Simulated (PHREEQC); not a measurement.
PHREEQC input (ion-association model, phreeqc.dat):

```
SOLUTION 1
  temp 25
  units mol/kgw
  pH 7 charge
  F 0.22578
  K 0.00026
  Si 0.00092
  N(-3) 0.00184
  P 0.00054
END
```

Output (species under 1e-08 mol/kgw left out):

```
Initial solution 1.

-----------------------------Solution composition------------------------------

	Elements           Molality       Moles

	F                 2.258e-01   2.258e-01
	K                 2.600e-04   2.600e-04
	N(-3)             1.840e-03   1.840e-03
	P                 5.400e-04   5.400e-04
	Si                9.200e-04   9.200e-04

----------------------------Description of solution----------------------------

                                       pH  =   1.815      Charge balance
                                       pe  =   4.000
    Specific Conductance (µS/cm,  25°C)  = 6108
                        Density (g/cm³)  =   0.99898
                               Volume (L)  =   1.00566
                        Activity of water  =   0.996
                 Ionic strength (mol/kgw)  =   2.024e-02
                       Mass of water (kg)  =   1.000e+00
                 Total alkalinity (eq/kg)  =  -2.242e-01
                       Temperature (°C)  =  25.00
                  Electrical balance (eq)  =  -8.392e-17
 Percent error, 100*(Cat-|An|)/(Cat+|An|)  =  -0.00
                               Iterations  =  13
                                  Total H  = 1.112414e+02
                                  Total O  = 5.550838e+01

----------------------------Distribution of species----------------------------

                                               Log       Log       Log    mole V
   Species          Molality    Activity  Molality  Activity     Gamma  cm³/mol

   H+              1.722e-02   1.531e-02    -1.764    -1.815    -0.051      0.00
   H2O             5.551e+01   9.960e-01     1.744    -0.002     0.000     18.07
F             2.258e-01
   HF              1.956e-01   1.965e-01    -0.709    -0.707     0.002     12.50
   F-              9.880e-03   8.558e-03    -2.005    -2.068    -0.062     -1.21
   HF2-            7.415e-03   6.452e-03    -2.130    -2.190    -0.060     22.17
   SiF6-2          9.200e-04   5.352e-04    -3.036    -3.271    -0.235     42.99
K             2.600e-04
   K+              2.600e-04   2.254e-04    -3.585    -3.647    -0.062      9.10
N(-3)         1.840e-03
   NH4+            1.840e-03   1.584e-03    -2.735    -2.800    -0.065     18.05
P             5.400e-04
   H3PO4           3.578e-04   3.594e-04    -3.446    -3.444     0.002     47.41
   H2PO4-          1.822e-04   1.595e-04    -3.739    -3.797    -0.058     33.33
Si            9.200e-04
   SiF6-2          9.200e-04   5.352e-04    -3.036    -3.271    -0.235     42.99

------------------------------Saturation indices-------------------------------

  Phase               SI** log IAP   log K(298 K,   1 atm)

  Chalcedony      -10.24    -13.79   -3.55  SiO2
  H2(g)           -11.68    -14.78   -3.10  H2
  H2O(g)           -1.50     -0.00    1.50  H2O
  NH3(g)          -12.03    -10.23    1.80  NH3
  O2(g)           -59.93    -62.82   -2.89  O2
  Quartz           -9.81    -13.79   -3.98  SiO2
  SiO2(a)         -11.08    -13.79   -2.71  SiO2

**For a gas, SI = log10(fugacity). Fugacity = pressure * phi / 1 atm.
  For ideal gases, phi = 1.
```

Precipitation was switched off in this run. SiF6-2 is the database's only silicon fluoride. Rows of some solids may be left out of the saturation table. The pe isn't typed and stays at its default of 4, so the indices of metals, sulfur and redox gases mean little. The printed conductance leaves out ions that have no diffusion coefficient in the database.
